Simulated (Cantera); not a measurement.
A perfectly stirred reactor is fed with 0.269 % C2H4, 0.229 % O2, 99.5 % N2, at 12800 Torr; it is held at 1098 K, and followed from long to short residence time.

Computed with Cantera and GRI-Mech 3.0 (53 species, 325 reactions). GRI-Mech 3.0 was tuned for natural gas; its chemistry of ethylene as a main component is partial and can be far from experiment. The pressure lies above the range GRI-Mech 3.0 was tuned for (to about 10 atm).

Problem. Predict: x(C2H4) at τ = 4.20 s; x(O2) at τ = 4.20 s; x(H2) at τ = 4.20 s; x(CH3) at τ = 4.20 s; x(C2H4) at τ = 68.0 ms; x(O2) at τ = 68.0 ms; x(H2) at τ = 68.0 ms; x(CH3) at τ = 68.0 ms.

Solution. 
```json
{
 "x(C2H4) at τ = 4.20 s": "0.000647",
 "x(O2) at τ = 4.20 s": "4.11e-5",
 "x(H2) at τ = 4.20 s": "0.00144",
 "x(CH3) at τ = 4.20 s": "1.95e-7",
 "x(C2H4) at τ = 68.0 ms": "0.00120",
 "x(O2) at τ = 68.0 ms": "0.000350",
 "x(H2) at τ = 68.0 ms": "0.000927",
 "x(CH3) at τ = 68.0 ms": "9.84e-7"
}
```
